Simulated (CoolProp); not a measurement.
The fluid at 456.1 K and 14 MPa (supercritical) is heated at constant pressure to 467.6 K. The same conditions are run with several fluids, on thermodynamics alone (safety and materials aside).

Model: reference Helmholtz-energy equation of state of each fluid (oxygen: Schmidt 1985; R407C: Lemmon 2003; hydrogen chloride: Thol 2018; R1123: Akasaka 2020; R227EA: Lemmon 2016), in CoolProp. Blends and air are pseudo-pure fits.

Task: Rank oxygen, R407C, hydrogen chloride, R1123, R227EA by heat (kJ/kg), highest first.

Result: R407C (19.5), R1123 (16.8), R227EA (15.5), hydrogen chloride (13.8), oxygen (11.9)

```tsv
fluid	final density (kg/m³)
oxygen	112
R407C	456
hydrogen chloride	158
R1123	380
R227EA	833
```

Above 300 K oxygen's equation is extrapolated.
